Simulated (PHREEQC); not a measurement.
Predominance of Cd at 25 °C: total Cd 3e-06 mol/kgw, in an inert sodium salt; pH is set by adding NaOH or an inert acid, and the ionic strength runs from 0.0010 to 0.40 mol/kgw over the map. No CO2 enters from the air. The second axis is log10 of total C(4) in mol/kgw; Cd is present as Cd, under 0.21 atm of O2. The run lets Cd(OH)2, Otavite precipitate or redissolve, and no other solid.  Each point names the form that holds most of the Cd.

Model: ion-association model, wateq4f.dat, run in PHREEQC.

**Question.** At log total C(4) = -2, how does the predominant form change with pH (grid from 2 to 12, step 0.62)?

**Answer.** Cd+2 at pH 2 to 6.38; Otavite (solid) at pH 7 to 11.38; Cd(OH)2 (solid) at pH 12.

**Question.** At log total C(4) = -7, how does the predominant form change with pH (grid from 2 to 12, step 0.62)?

**Answer.** Cd+2 at pH 2 to 9.5; Cd(OH)2 (solid) at pH 10.12 to 12.

Phases and species missing from the database can't appear, and slow reactions may keep a real system off this map.
